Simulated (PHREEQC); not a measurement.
PHREEQC input (ion-association model, phreeqc.dat):

```
SOLUTION 1
  temp 20
  units mol/kgw
  pH 7 charge
  S(6) 0.005
  Cl 0.00117
  Al 0.00039
  Mn(2) 0.0028
END
```

Output (species under 1e-08 mol/kgw left out):

```
Initial solution 1.

-----------------------------Solution composition------------------------------

	Elements           Molality       Moles

	Al                3.900e-04   3.900e-04
	Cl                1.170e-03   1.170e-03
	Mn(2)             2.800e-03   2.800e-03
	S(6)              5.000e-03   5.000e-03

----------------------------Description of solution----------------------------

                                       pH  =   2.478      Charge balance
                                       pe  =   4.000
    Specific Conductance (µS/cm,  20°C)  = 1767
                        Density (g/cm³)  =   0.99883
                               Volume (L)  =   1.00186
                        Activity of water  =   1.000
                 Ionic strength (mol/kgw)  =   1.490e-02
                       Mass of water (kg)  =   1.000e+00
                 Total alkalinity (eq/kg)  =  -4.400e-03
                       Temperature (°C)  =  20.00
                  Electrical balance (eq)  =   1.952e-15
 Percent error, 100*(Cat-|An|)/(Cat+|An|)  =   0.00
                               Iterations  =  11
                                  Total H  = 1.110168e+02
                                  Total O  = 5.552622e+01

----------------------------Distribution of species----------------------------

                                               Log       Log       Log    mole V
   Species          Molality    Activity  Molality  Activity     Gamma  cm³/mol

   H+              3.691e-03   3.325e-03    -2.433    -2.478    -0.045      0.00
   H2O             5.551e+01   9.998e-01     1.744    -0.000     0.000     18.05
Al            3.900e-04
   AlSO4+          2.742e-04   2.430e-04    -3.562    -3.614    -0.052     (0)
   Al+3            9.730e-05   3.798e-05    -4.012    -4.420    -0.409    -41.44
   Al(SO4)2-       1.830e-05   1.623e-05    -4.737    -4.790    -0.052     (0)
   AlOH+2          1.303e-07   8.166e-08    -6.885    -7.088    -0.203    -27.32
   AlHSO4+2        1.118e-07   6.878e-08    -6.952    -7.163    -0.211     (0)
Cl            1.170e-03
   Cl-             1.163e-03   1.028e-03    -2.934    -2.988    -0.054     17.99
   MnCl+           6.825e-06   6.062e-06    -5.166    -5.217    -0.051     -4.38
Mn(2)         2.800e-03
   Mn+2            2.290e-03   1.448e-03    -2.640    -2.839    -0.199    -19.70
   MnSO4           5.033e-04   5.050e-04    -3.298    -3.297     0.001     24.92
   MnCl+           6.825e-06   6.062e-06    -5.166    -5.217    -0.051     -4.38
S(6)          5.000e-03
   SO4-2           3.477e-03   2.162e-03    -2.459    -2.665    -0.206     14.12
   HSO4-           7.090e-04   6.279e-04    -3.149    -3.202    -0.053     39.99
   MnSO4           5.033e-04   5.050e-04    -3.298    -3.297     0.001     24.92
   AlSO4+          2.742e-04   2.430e-04    -3.562    -3.614    -0.052     (0)
   Al(SO4)2-       1.830e-05   1.623e-05    -4.737    -4.790    -0.052     (0)
   AlHSO4+2        1.118e-07   6.878e-08    -6.952    -7.163    -0.211     (0)

------------------------------Saturation indices-------------------------------

  Phase               SI** log IAP   log K(293 K,   1 atm)

  Al(OH)3(a)       -8.12      3.01   11.13  Al(OH)3
  Gibbsite         -5.38      3.01    8.40  Al(OH)3
  H2(g)           -13.00    -16.08   -3.09  H2
  H2O(g)           -1.63     -0.00    1.63  H2O
  Hausmannite     -42.98     19.31   62.29  Mn3O4
  Manganite       -16.74      8.60   25.34  MnOOH
  O2(g)           -59.00    -61.85   -2.85  O2
  Pyrochroite     -13.08      2.12   15.20  Mn(OH)2
  Pyrolusite      -27.12     15.07   42.19  MnO2:H2O

**For a gas, SI = log10(fugacity). Fugacity = pressure * phi / 1 atm.
  For ideal gases, phi = 1.
```

This is a speciation only: nothing precipitates in the calculation. Rows of some solids may be left out of the saturation table. The pe isn't typed and stays at its default of 4, so the indices of metals, sulfur and redox gases mean little.
